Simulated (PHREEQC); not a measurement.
PHREEQC input (ion-association model, phreeqc.dat):

```
PHASES
  Fix_H+
    H+ = H+
    -log_k 0
SOLUTION 1
  temp 45
  units mol/kgw
  pH 7 charge
  Cl 0.03
  Na 0.03
END
SELECTED_OUTPUT 1
  -reset false
  -pH true
  -pe true
  -ionic_strength true
  -water true
  -totals Cl Na S Sr S(-2) S(6)
  -molalities H+ Na+ Sr+2 Cl- SO4-2 OH- O2 HSO4- S-2 HS-
    H2S NaOH NaSO4- SrOH+ SrSO4
  -equilibrium_phases Celestite
PRINT
  -reset false
USE solution 1
EQUILIBRIUM_PHASES 1
  Fix_H+ -3 HCl 10
    -force_equality true
  Celestite 0 0.05
  O2(g) -0.68 10
END
# ... the last block is repeated for the other 20 points of pH, with NaOH or the acid as the point needs
```

Selected output (columns that matter, 13 of 21 rows; pH added in front):

```
pH	mu	Cl	Na	S	Sr	m_H+	m_Na+	m_Sr+2	m_Cl-	m_SO4-2	m_OH-	m_HSO4-	m_NaSO4-	Celestite
3	0.034498	0.031226	0.03	0.000925	0.000925	0.0011567	0.029937	0.00088425	0.031226	0.00075155	4.8543e-11	6.9626e-05	6.3074e-05	0.049075
3.7	0.033485	0.030245	0.03	0.00089045	0.00089045	0.00023048	0.029935	0.00084969	0.030245	0.00077021	2.4275e-10	1.4322e-05	6.5155e-05	0.04911
4.05	0.033345	0.030109	0.03	0.00088562	0.00088562	0.00010293	0.029935	0.00084485	0.030109	0.00077296	5.4328e-10	6.4256e-06	6.5461e-05	0.049114
4.75	0.033255	0.030022	0.03	0.00088248	0.00088248	2.0535e-05	0.029934	0.00084172	0.030022	0.00077477	2.7223e-09	1.2857e-06	6.5661e-05	0.049118
5.45	0.033237	0.030004	0.03	0.00088186	0.00088186	4.0971e-06	0.029934	0.00084109	0.030004	0.00077513	1.3643e-08	2.5669e-07	6.5701e-05	0.049118
5.8	0.033234	0.030002	0.03	0.00088177	0.00088177	1.8301e-06	0.029934	0.000841	0.030002	0.00077518	3.0543e-08	1.1467e-07	6.5706e-05	0.049118
6.5	0.033233	0.03	0.03	0.00088172	0.00088172	3.6515e-07	0.029934	0.00084095	0.03	0.00077521	1.5308e-07	2.288e-08	6.571e-05	0.049118
7.2	0.033233	0.03	0.030001	0.00088171	0.00088171	7.2857e-08	0.029935	0.00084094	0.03	0.00077522	7.6721e-07	4.5653e-09	6.5712e-05	0.049118
7.55	0.033234	0.03	0.030002	0.00088172	0.00088172	3.2544e-08	0.029936	0.00084095	0.03	0.00077523	1.7176e-06	2.0392e-09	6.5714e-05	0.049118
8.25	0.033241	0.03	0.030009	0.00088177	0.00088177	6.4935e-09	0.029943	0.00084099	0.03	0.00077527	8.6084e-06	4.0689e-10	6.5729e-05	0.049118
8.95	0.033277	0.03	0.030043	0.00088203	0.00088203	1.2957e-09	0.029977	0.00084124	0.03	0.00077546	4.3148e-05	8.1188e-11	6.5803e-05	0.049118
9.3	0.033331	0.03	0.030097	0.00088245	0.00088245	5.788e-10	0.030031	0.00084163	0.03	0.00077576	9.6607e-05	3.6267e-11	6.5916e-05	0.049118
10	0.03373	0.03	0.030485	0.00088543	0.00088543	1.1555e-10	0.030418	0.00084441	0.03	0.00077793	0.00048461	7.2394e-12	6.674e-05	0.049115
```

At this temperature some constants are extrapolated from 25 °C, and those without enthalpy data are left unchanged.
